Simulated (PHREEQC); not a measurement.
Part of a PHREEQC output (ion-association model, wateq4f.dat) (species under 1e-09 mol/kgw left out):

```
Initial solution 1.

-----------------------------Solution composition------------------------------

	Elements           Molality       Moles

	Ni                4.600e-02   4.600e-02
	S(6)              2.360e-01   2.360e-01

----------------------------Description of solution----------------------------

                                       pH  =   0.820      Charge balance
                                       pe  =   4.000
                        Activity of water  =   0.992
                 Ionic strength (mol/kgw)  =   3.252e-01
                       Mass of water (kg)  =   1.000e+00
                 Total alkalinity (eq/kg)  =  -3.800e-01
                       Temperature (°C)  =  25.00
                  Electrical balance (eq)  =   1.031e-14
 Percent error, 100*(Cat-|An|)/(Cat+|An|)  =   0.00
                               Iterations  =  11
                                  Total H  = 1.113924e+02
                                  Total O  = 5.645022e+01

----------------------------Distribution of species----------------------------

                                               Log       Log       Log    mole V
   Species          Molality    Activity  Molality  Activity     Gamma  cm³/mol

   H+              1.944e-01   1.515e-01    -0.711    -0.820    -0.108      0.00
   H2O             5.551e+01   9.921e-01     1.744    -0.003     0.000     18.07
Ni            4.600e-02
   Ni+2            3.160e-02   9.073e-03    -1.500    -2.042    -0.542     (0)
   NiSO4           1.438e-02   1.550e-02    -1.842    -1.810     0.033     (0)
   Ni(SO4)2-2      2.538e-05   7.290e-06    -4.595    -5.137    -0.542     (0)
S(6)          2.360e-01
   HSO4-           1.856e-01   1.290e-01    -0.731    -0.889    -0.158     (0)
   SO4-2           3.599e-02   8.759e-03    -1.444    -2.058    -0.614     (0)
   NiSO4           1.438e-02   1.550e-02    -1.842    -1.810     0.033     (0)
   Ni(SO4)2-2      2.538e-05   7.290e-06    -4.595    -5.137    -0.542     (0)

------------------------------Saturation indices-------------------------------

  Phase               SI** log IAP   log K(298 K,   1 atm)

  Bunsenite       -12.86     -0.41   12.45  NiO
  H2(g)            -9.64    -12.79   -3.15  H2
  H2O(g)           -1.51     -0.00    1.51  H2O
  Morenosite       -1.76     -4.12   -2.36  NiSO4:7H2O
  Ni(OH)2         -11.21     -0.41   10.80  Ni(OH)2
  Ni4(OH)6SO4     -37.33     -5.33   32.00  Ni4(OH)6SO4
  O2(g)           -63.92    -66.81   -2.89  O2
  Retgersite       -2.08     -4.12   -2.04  NiSO4:6H2O

**For a gas, SI = log10(fugacity). Fugacity = pressure * phi / 1 atm.
  For ideal gases, phi = 1.
```

Q: What share of the S does its main species hold, and what mean charge does dissolved S carry?

A: HSO4- holds 79 % of the S; over all its species the charge per S is -1.09.

No solid was allowed to form. Rows of some solids may be left out of the saturation table. The pe isn't typed and stays at its default of 4, so the indices of metals, sulfur and redox gases mean little.
